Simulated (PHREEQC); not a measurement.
Part of a PHREEQC output (ion-association model, wateq4f.dat) (species under 1e-09 mol/kgw left out):

```
Initial solution 1.

-----------------------------Solution composition------------------------------

	Elements           Molality       Moles

	B                 3.200e-02   3.200e-02
	Fe(2)             6.600e-04   6.600e-04
	S(6)              1.520e-03   1.520e-03
	Zn                8.600e-04   8.600e-04

----------------------------Description of solution----------------------------

                                       pH  =   5.289      Charge balance
                                       pe  =   4.000
                        Activity of water  =   0.999
                 Ionic strength (mol/kgw)  =   5.135e-03
                       Mass of water (kg)  =   1.000e+00
                 Total alkalinity (eq/kg)  =  -1.671e-12
                       Temperature (°C)  =  47.00
                  Electrical balance (eq)  =  -3.057e-13
 Percent error, 100*(Cat-|An|)/(Cat+|An|)  =  -0.00
                               Iterations  =   6
                                  Total H  = 1.111084e+02
                                  Total O  = 5.560830e+01

----------------------------Distribution of species----------------------------

                                               Log       Log       Log    mole V
   Species          Molality    Activity  Molality  Activity     Gamma  cm³/mol

   H+              5.524e-06   5.140e-06    -5.258    -5.289    -0.031      0.00
   OH-             9.359e-09   8.632e-09    -8.029    -8.064    -0.035     (0)
   H2O             5.551e+01   9.994e-01     1.744    -0.000     0.000     18.21
B             3.200e-02
   H3BO3           3.199e-02   3.203e-02    -1.495    -1.494     0.001     (0)
   H2BO3-          5.662e-06   5.212e-06    -5.247    -5.283    -0.036     (0)
Fe(2)         6.600e-04
   Fe+2            5.602e-04   4.122e-04    -3.252    -3.385    -0.133     (0)
   FeSO4           9.964e-05   9.976e-05    -4.002    -4.001     0.001     (0)
   FeOH+           1.267e-07   1.172e-07    -6.897    -6.931    -0.034     (0)
   FeHSO4+         4.217e-09   3.893e-09    -8.375    -8.410    -0.035     (0)
S(6)          1.520e-03
   SO4-2           1.281e-03   9.358e-04    -2.893    -3.029    -0.136     (0)
   ZnSO4           1.363e-04   1.364e-04    -3.866    -3.865     0.001     (0)
   FeSO4           9.964e-05   9.976e-05    -4.002    -4.001     0.001     (0)
   Zn(SO4)2-2      1.220e-06   8.863e-07    -5.914    -6.052    -0.139     (0)
   HSO4-           8.503e-07   7.856e-07    -6.070    -6.105    -0.034     (0)
   FeHSO4+         4.217e-09   3.893e-09    -8.375    -8.410    -0.035     (0)
Zn            8.600e-04
   Zn+2            7.219e-04   5.312e-04    -3.142    -3.275    -0.133     (0)
   ZnSO4           1.363e-04   1.364e-04    -3.866    -3.865     0.001     (0)
   Zn(SO4)2-2      1.220e-06   8.863e-07    -5.914    -6.052    -0.139     (0)
   ZnOH+           5.804e-07   5.358e-07    -6.236    -6.271    -0.035     (0)

------------------------------Saturation indices-------------------------------

  Phase               SI** log IAP   log K(320 K,   1 atm)

  Bianchite        -4.53     -6.31   -1.77  ZnSO4:6H2O
  Goslarite        -4.51     -6.31   -1.79  ZnSO4:7H2O
  H2(g)           -18.58    -21.82   -3.24  H2
  H2O(g)           -0.98     -0.00    0.98  H2O
  Melanterite      -4.44     -6.42   -1.98  FeSO4:7H2O
  O2(g)           -39.12    -42.14   -3.02  O2
  Zincite(c)       -2.74      7.30   10.04  ZnO
  Zincosite        -8.35     -6.30    2.04  ZnSO4
  Zn(OH)2-a        -5.15      7.30   12.45  Zn(OH)2
  Zn(OH)2-b        -4.45      7.30   11.75  Zn(OH)2
  Zn(OH)2-c        -4.90      7.30   12.20  Zn(OH)2
  Zn(OH)2-e        -4.20      7.30   11.50  Zn(OH)2
  Zn(OH)2-g        -4.41      7.30   11.71  Zn(OH)2
  Zn2(OH)2SO4      -6.50      1.00    7.50  Zn2(OH)2SO4
  Zn3O(SO4)2      -21.20     -5.30   15.90  ZnO:2ZnSO4
  Zn4(OH)6SO4     -12.80     15.60   28.40  Zn4(OH)6SO4
  ZnMetal         -35.18    -11.27   23.90  Zn
  ZnO(a)           -4.01      7.30   11.31  ZnO
  ZnSO4:H2O        -5.20     -6.30   -1.11  ZnSO4:H2O

**For a gas, SI = log10(fugacity). Fugacity = pressure * phi / 1 atm.
  For ideal gases, phi = 1.
```

Q: What share of the S does its main species hold, and what mean charge does dissolved S carry?

A: SO4-2 holds 84 % of the S; over all its species the charge per S is -1.69.

Precipitation was switched off in this run. Complexes and solids missing from the database can't appear. Away from 25 °C the constants follow the database's enthalpies or fits; those with neither stay at their 25 °C values. Rows of some solids may be left out of the saturation table. The pe isn't typed and stays at its default of 4, so the indices of metals, sulfur and redox gases mean little. Solids whose constants lack an enthalpy keep their 25 °C log K in the table.
